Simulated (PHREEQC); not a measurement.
Part of a PHREEQC output (ion-association model, phreeqc.dat) (species under 1e-09 mol/kgw left out):

```
Initial solution 1.

-----------------------------Solution composition------------------------------

	Elements           Molality       Moles

	Cl                1.500e-04   1.500e-04
	K                 3.100e-04   3.100e-04
	N(5)              6.500e-04   6.500e-04
	Pb                7.500e-05   7.500e-05
	Zn                1.700e-04   1.700e-04

----------------------------Description of solution----------------------------

                                       pH  =   5.934      Charge balance
                                       pe  =   4.000
    Specific Conductance (µS/cm,  20°C)  = 94
                        Density (g/cm³)  =   0.99827
                               Volume (L)  =   1.00182
                        Activity of water  =   1.000
                 Ionic strength (mol/kgw)  =   1.042e-03
                       Mass of water (kg)  =   1.000e+00
                 Total alkalinity (eq/kg)  =   5.385e-20
                       Temperature (°C)  =  20.00
                  Electrical balance (eq)  =   1.469e-18
 Percent error, 100*(Cat-|An|)/(Cat+|An|)  =   0.00
                               Iterations  =   6
                                  Total H  = 1.110124e+02
                                  Total O  = 5.550817e+01

----------------------------Distribution of species----------------------------

                                               Log       Log       Log    mole V
   Species          Molality    Activity  Molality  Activity     Gamma  cm³/mol

   H+              1.206e-06   1.165e-06    -5.919    -5.934    -0.015      0.00
   OH-             6.092e-09   5.876e-09    -8.215    -8.231    -0.016     -4.33
   H2O             5.551e+01   1.000e+00     1.744    -0.000     0.000     18.05
Cl            1.500e-04
   Cl-             1.496e-04   1.443e-04    -3.825    -3.841    -0.016     17.91
   PbCl+           3.316e-07   3.199e-07    -6.479    -6.495    -0.016      7.75
   ZnCl+           4.738e-08   4.570e-08    -7.324    -7.340    -0.016    -19.19
K             3.100e-04
   K+              3.100e-04   2.990e-04    -3.509    -3.524    -0.016      8.84
N(5)          6.500e-04
   NO3-            6.494e-04   6.262e-04    -3.187    -3.203    -0.016     28.98
   PbNO3+          6.065e-07   5.850e-07    -6.217    -6.233    -0.016     (0)
Pb            7.500e-05
   Pb+2            7.296e-05   6.316e-05    -4.137    -4.200    -0.063    -15.49
   PbOH+           1.096e-06   1.057e-06    -5.960    -5.976    -0.016     (0)
   PbNO3+          6.065e-07   5.850e-07    -6.217    -6.233    -0.016     (0)
   PbCl+           3.316e-07   3.199e-07    -6.479    -6.495    -0.016      7.75
   Pb2OH+3         2.068e-09   1.495e-09    -8.685    -8.825    -0.141     (0)
Zn            1.700e-04
   Zn+2            1.699e-04   1.472e-04    -3.770    -3.832    -0.062    -25.01
   ZnOH+           9.768e-08   9.422e-08    -7.010    -7.026    -0.016     (0)
   ZnCl+           4.738e-08   4.570e-08    -7.324    -7.340    -0.016    -19.19
   Zn(OH)2         1.365e-09   1.366e-09    -8.865    -8.865     0.000     (0)

------------------------------Saturation indices-------------------------------

  Phase               SI** log IAP   log K(293 K,   1 atm)

  H2(g)           -19.91    -23.00   -3.09  H2
  H2O(g)           -1.63     -0.00    1.63  H2O
  O2(g)           -45.18    -48.03   -2.85  O2
  Pb(OH)2          -0.66      7.67    8.32  Pb(OH)2
  Sylvite          -8.24     -7.37    0.87  KCl
  Zn(OH)2(e)       -3.46      8.04   11.50  Zn(OH)2

**For a gas, SI = log10(fugacity). Fugacity = pressure * phi / 1 atm.
  For ideal gases, phi = 1.
```

Question: What share of the Pb does its main species hold, and what mean charge does dissolved Pb carry?

Answer: Pb+2 holds 97 % of the Pb; over all its species the charge per Pb is 1.97.

No solid was allowed to form. Rows of some solids may be left out of the saturation table. The pe isn't typed and stays at its default of 4, so the indices of metals, sulfur and redox gases mean little.
